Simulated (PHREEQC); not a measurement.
Part of a PHREEQC output (ion-association model, wateq4f.dat) (species under 1e-09 mol/kgw left out):

```
Initial solution 1.

-----------------------------Solution composition------------------------------

	Elements           Molality       Moles

	B                 3.960e-04   3.960e-04
	C(4)              1.634e-02   1.634e-02  Equilibrium with CO2(g)
	Cl                1.040e-03   1.040e-03
	Mg                5.200e-04   5.200e-04
	Na                1.980e-04   1.980e-04
	S(6)              1.700e-02   1.700e-02

----------------------------Description of solution----------------------------

                                       pH  =   1.725      Charge balance
                                       pe  =   4.000
                        Activity of water  =   0.999
                 Ionic strength (mol/kgw)  =   2.735e-02
                       Mass of water (kg)  =   1.000e+00
                 Total alkalinity (eq/kg)  =  -3.380e-02
                       Total CO2 (mol/kg)  =   1.634e-02
                       Temperature (°C)  =  60.00
                  Electrical balance (eq)  =   2.762e-12
 Percent error, 100*(Cat-|An|)/(Cat+|An|)  =   0.00
                               Iterations  =  12
                                  Total H  = 1.110474e+02
                                  Total O  = 5.560809e+01

----------------------------Distribution of species----------------------------

                                               Log       Log       Log    mole V
   Species          Molality    Activity  Molality  Activity     Gamma  cm³/mol

   H+              2.162e-02   1.882e-02    -1.665    -1.725    -0.060      0.00
   H2O             5.551e+01   9.990e-01     1.744    -0.000     0.000     18.32
B             3.960e-04
   H3BO3           3.960e-04   3.985e-04    -3.402    -3.400     0.003     (0)
C(4)          1.634e-02
   CO2             1.634e-02   1.644e-02    -1.787    -1.784     0.003     (0)
   HCO3-           5.251e-07   4.474e-07    -6.280    -6.349    -0.070     (0)
   MgHCO3+         1.347e-09   1.136e-09    -8.871    -8.944    -0.074     (0)
Cl            1.040e-03
   Cl-             1.040e-03   8.746e-04    -2.983    -3.058    -0.075     (0)
Mg            5.200e-04
   Mg+2            3.116e-04   1.668e-04    -3.506    -3.778    -0.271     (0)
   MgSO4           2.084e-04   2.098e-04    -3.681    -3.678     0.003     (0)
   MgHCO3+         1.347e-09   1.136e-09    -8.871    -8.944    -0.074     (0)
Na            1.980e-04
   Na+             1.952e-04   1.654e-04    -3.710    -3.781    -0.072     (0)
   NaSO4-          2.841e-06   2.421e-06    -5.546    -5.616    -0.070     (0)
S(6)          1.700e-02
   HSO4-           1.218e-02   1.032e-02    -1.914    -1.987    -0.072     (0)
   SO4-2           4.605e-03   2.395e-03    -2.337    -2.621    -0.284     (0)
   MgSO4           2.084e-04   2.098e-04    -3.681    -3.678     0.003     (0)
   NaSO4-          2.841e-06   2.421e-06    -5.546    -5.616    -0.070     (0)

------------------------------Saturation indices-------------------------------

  Phase               SI** log IAP   log K(333 K,   1 atm)

  Brucite         -15.08     -0.33   14.75  Mg(OH)2
  CO2(g)            0.00     -1.78   -1.78  CO2
  Epsomite         -4.48     -6.40   -1.92  MgSO4:7H2O
  H2(g)           -11.45    -14.74   -3.29  H2
  H2O(g)           -0.70     -0.00    0.70  H2O
  Halite           -8.49     -6.84    1.65  NaCl
  Magnesite       -10.04    -18.55   -8.50  MgCO3
  Mirabilite      -10.54    -10.19    0.35  Na2SO4:10H2O
  Nahcolite        -9.87    -10.13   -0.26  NaHCO3
  Natron          -22.24    -22.33   -0.10  Na2CO3:10H2O
  O2(g)           -49.74    -52.80   -3.06  O2
  Thenardite       -9.96    -10.18   -0.22  Na2SO4
  Thermonatrite   -22.24    -22.33   -0.09  Na2CO3:H2O
  Trona           -30.28    -32.46   -2.18  NaHCO3:Na2CO3:2H2O

**For a gas, SI = log10(fugacity). Fugacity = pressure * phi / 1 atm.
  For ideal gases, phi = 1.
```

**Question.** What share of the Na does its main species hold, and what mean charge does dissolved Na carry?

**Answer.** Na+ holds 99 % of the Na; over all its species the charge per Na is 0.97.

This is a speciation only: nothing precipitates in the calculation. Constants without temperature data keep their 25 °C values here. Rows of some solids may be left out of the saturation table. The pe isn't typed and stays at its default of 4, so the indices of metals, sulfur and redox gases mean little. Solids whose constants lack an enthalpy keep their 25 °C log K in the table.
